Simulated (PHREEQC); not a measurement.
PHREEQC input (ion-association model, wateq4f.dat):

```
SOLUTION 1
  temp 25
  units mol/kgw
  pH 7 charge
  S(6) 1.1
  Na 2.2
  Cl 0.2
  Mn(2) 0.1
END
```

Output (species under 1e-12 mol/kgw left out):

```
Initial solution 1.

-----------------------------Solution composition------------------------------

	Elements           Molality       Moles

	Cl                2.000e-01   2.000e-01
	Mn(2)             1.000e-01   1.000e-01
	Na                2.200e+00   2.200e+00
	S(6)              1.100e+00   1.100e+00

----------------------------Description of solution----------------------------

                                       pH  =   6.729      Charge balance
                                       pe  =   4.000
                        Activity of water  =   0.949
                 Ionic strength (mol/kgw)  =   2.280e+00
                       Mass of water (kg)  =   1.000e+00
                 Total alkalinity (eq/kg)  =  -1.343e-17
                       Temperature (°C)  =  25.00
                  Electrical balance (eq)  =   4.829e-14
 Percent error, 100*(Cat-|An|)/(Cat+|An|)  =   0.00
                               Iterations  =   8
                                  Total H  = 1.110124e+02
                                  Total O  = 5.990622e+01

----------------------------Distribution of species----------------------------

                                               Log       Log       Log    mole V
   Species          Molality    Activity  Molality  Activity     Gamma  cm³/mol

   H+              2.581e-07   1.866e-07    -6.588    -6.729    -0.141      0.00
   OH-             9.739e-08   5.094e-08    -7.011    -7.293    -0.281     (0)
   H2O             5.551e+01   9.493e-01     1.744    -0.023     0.000     18.07
Cl            2.000e-01
   Cl-             1.937e-01   1.096e-01    -0.713    -0.960    -0.247     (0)
   MnCl+           6.108e-03   3.669e-03    -2.214    -2.435    -0.221     (0)
   MnCl2           1.038e-04   1.755e-04    -3.984    -3.756     0.228     (0)
   MnCl3-          8.818e-06   5.298e-06    -5.055    -5.276    -0.221     (0)
Mn(2)         1.000e-01
   Mn+2            4.893e-02   8.219e-03    -1.310    -2.085    -0.775     (0)
   MnSO4           4.485e-02   7.582e-02    -1.348    -1.120     0.228     (0)
   MnCl+           6.108e-03   3.669e-03    -2.214    -2.435    -0.221     (0)
   MnCl2           1.038e-04   1.755e-04    -3.984    -3.756     0.228     (0)
   MnCl3-          8.818e-06   5.298e-06    -5.055    -5.276    -0.221     (0)
   MnOH+           1.789e-06   1.075e-06    -5.747    -5.969    -0.221     (0)
Na            2.200e+00
   Na+             1.636e+00   1.339e+00     0.214     0.127    -0.087     (0)
   NaSO4-          5.638e-01   3.481e-01    -0.249    -0.458    -0.209     (0)
S(6)          1.100e+00
   NaSO4-          5.638e-01   3.481e-01    -0.249    -0.458    -0.209     (0)
   SO4-2           4.914e-01   5.188e-02    -0.309    -1.285    -0.976     (0)
   MnSO4           4.485e-02   7.582e-02    -1.348    -1.120     0.228     (0)
   HSO4-           1.629e-06   9.409e-07    -5.788    -6.026    -0.238     (0)

------------------------------Saturation indices-------------------------------

  Phase               SI** log IAP   log K(298 K,   1 atm)

  Birnessite      -10.81     32.79   43.60  MnO2
  H2(g)           -21.46    -24.61   -3.15  H2
  H2O(g)           -1.53     -0.02    1.51  H2O
  Halite           -2.42     -0.83    1.58  NaCl
  Hausmannite      -5.54     55.49   61.03  Mn3O4
  Manganite        -3.28     22.06   25.34  MnOOH
  Mirabilite       -0.14     -1.26   -1.11  Na2SO4:10H2O
  MnCl2:4H2O       -6.81     -4.10    2.71  MnCl2:4H2O
  MnSO4            -6.04     -3.37    2.67  MnSO4
  Nsutite          -9.78     32.79   42.56  MnO2
  O2(g)           -40.32    -43.21   -2.89  O2
  Pyrochroite      -3.87     11.33   15.20  Mn(OH)2
  Pyrolusite       -8.59     32.79   41.38  MnO2
  Thenardite       -0.85     -1.03   -0.18  Na2SO4

**For a gas, SI = log10(fugacity). Fugacity = pressure * phi / 1 atm.
  For ideal gases, phi = 1.
```

This is a speciation only: nothing precipitates in the calculation. Caution: at this ionic strength the ion-association model is outside its range; a Pitzer model would be the better tool where its parameters exist. Rows of some solids may be left out of the saturation table. The pe isn't typed and stays at its default of 4, so the indices of metals, sulfur and redox gases mean little.
